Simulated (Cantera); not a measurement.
A Cantera script and what it prints.

```python
import numpy as np
import cantera as ct

gas_names = """
    O2 SO2
""".split()
cond_names = """
    Fe(a) FeO(s) FeS(c) Fe2O3(s) Fe2S3O12(s) Fe3O4(s)
""".split()


# ... load() reads the species with a 1 bar reference pressure and builds the phases ...
species = {s.name: s for s in load("nasa_gas.yaml", gas_names) + load("nasa_condensed.yaml", cond_names)}
T = 1100
g = {n: (s.thermo.h(T) - T * s.thermo.s(T)) / (ct.gas_constant * T * np.log(10)) for n, s in species.items()}
valid = cond_names  # the entries whose range holds T


def stable(la, lb):
    # potentials (over RT ln 10) of the two non-metals from log10 p(O2) and log10 p(SO2) in bar
    mu = {}
    mu["O"] = (g["O2"] + la) / 2
    mu["S"] = (g["SO2"] + lb - 2 * mu["O"]) / 1
    cost = {}
    for n in valid:
        c = species[n].composition
        cost[n] = (g[n] - sum(c.get(e, 0) * m for e, m in mu.items())) / c["Fe"]
    return min(cost, key=cost.get)


results = []
for lb in [0, -1.4, -2.7, -4.1, -5.4, -6.8, -8.1, -9.5, -10.9, -12.2, -13.6, -14.9, -16.3, -17.6, -19]:
    row = [stable(la, lb) for la in [-32, -30.5, -29, -27.4, -25.9, -24.4, -22.9, -21.3, -19.8, -18.3, -16.8, -15.2, -13.7, -12.2, -10.7, -9.1, -7.6, -6.1, -4.6, -3, -1.5, 0]]
    results.append(row)
    print(f"{lb:6.1f}  " + " ".join(f"{valid.index(n):x}" for n in row))
print("key: " + ", ".join(f"{i:x} {n}" for i, n in enumerate(valid)))
```

It prints:

```
   0.0  2 2 2 2 2 2 2 2 2 2 2 2 2 5 5 5 3 3 3 3 3 3
  -1.4  2 2 2 2 2 2 2 2 2 2 2 2 2 5 5 5 3 3 3 3 3 3
  -2.7  2 2 2 2 2 2 2 2 2 2 2 2 5 5 5 5 3 3 3 3 3 3
  -4.1  2 2 2 2 2 2 2 2 2 2 2 2 5 5 5 5 3 3 3 3 3 3
  -5.4  2 2 2 2 2 2 2 2 2 2 2 5 5 5 5 5 3 3 3 3 3 3
  -6.8  2 2 2 2 2 2 2 2 2 2 1 5 5 5 5 5 3 3 3 3 3 3
  -8.1  2 2 2 2 2 2 2 2 2 2 1 5 5 5 5 5 3 3 3 3 3 3
  -9.5  2 2 2 2 2 2 2 2 2 1 1 5 5 5 5 5 3 3 3 3 3 3
 -10.9  2 2 2 2 2 2 2 2 0 1 1 5 5 5 5 5 3 3 3 3 3 3
 -12.2  2 2 2 2 2 2 2 2 0 1 1 5 5 5 5 5 3 3 3 3 3 3
 -13.6  2 2 2 2 2 2 2 0 0 1 1 5 5 5 5 5 3 3 3 3 3 3
 -14.9  2 2 2 2 2 2 0 0 0 1 1 5 5 5 5 5 3 3 3 3 3 3
 -16.3  2 2 2 2 2 0 0 0 0 1 1 5 5 5 5 5 3 3 3 3 3 3
 -17.6  2 2 2 2 0 0 0 0 0 1 1 5 5 5 5 5 3 3 3 3 3 3
 -19.0  2 2 2 0 0 0 0 0 0 1 1 5 5 5 5 5 3 3 3 3 3 3
key: 0 Fe(a), 1 FeO(s), 2 FeS(c), 3 Fe2O3(s), 4 Fe2S3O12(s), 5 Fe3O4(s)
```

Standard-state values (1 bar) from the NASA 1993 polynomials, evaluated with Cantera. FeO, FeS: taken at fixed stoichiometry. Part of the grid cannot be reached: there another gas would pass 10 bar, or a non-metal would condense.
